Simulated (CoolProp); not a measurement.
A simple Rankine cycle with R1234ze(E): condensing at 291.15 K, boiler at 1.24 MPa, turbine inlet 371.9 K, turbine efficiency 0.7, pump efficiency 0.7, no recuperator. Each further row changes one setting.

Values from CoolProp's reference Helmholtz-energy equation of state, Thol 2016.

| case | thermal efficiency (%) | net work (kJ/kg) | heat in (kJ/kg) | turbine exit temperature (K) | volume ratio over the turbine |
|---|---|---|---|---|---|
| as stated | 7.2 | 17.3 | 240 | 343.5 | 3.15 |
| turbine inlet 391.9 K | 7.2 | 18.7 | 262 | 364.3 | 3.10 |
| condensing temperature 283.15 K | 8.5 | 21.4 | 250 | 337.9 | 4.08 |
| boiler pressure 0.868 MPa | 5.1 | 12.5 | 245 | 353.6 | 2.16 |
| turbine efficiency 0.6 | 6.1 | 14.7 | 240 | 346.2 | 3.18 |
